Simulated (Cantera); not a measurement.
Input: 1 mol acetone, 0.21 mol H₂O, 6 mol H₂, at 750 K and 0.00460 bar.

These are equilibrium values from Cantera (NASA tables, ideal gas, pure condensed phases), not measurements of a reactor. Candidate condensed phases: C, C₆H₆, C₇H₈, C₈H₁₈, H₂O; 110 gas species. The feed counts by its element totals alone. The numbers say what is thermodynamically allowed, not how fast it happens.

Base state: H₂ 0.879, CO 0.0705, H₂O 0.0259, CO₂ 0.0127, CH₄ 0.0114 (mole fractions); condensed: C(graphite).

Problem. What changes in the equilibrium state with this change: pressure from 0.00460 bar to 0.100 bar?

Solution. 
```csv
species,before,after
H₂,0.879,0.707
CH₄,0.0114,0.159
H₂O,0.0259,0.103
CO,0.0705,0.0161
CO₂,0.0127,0.0144
"C(graphite), mol",2.06,1.45
```
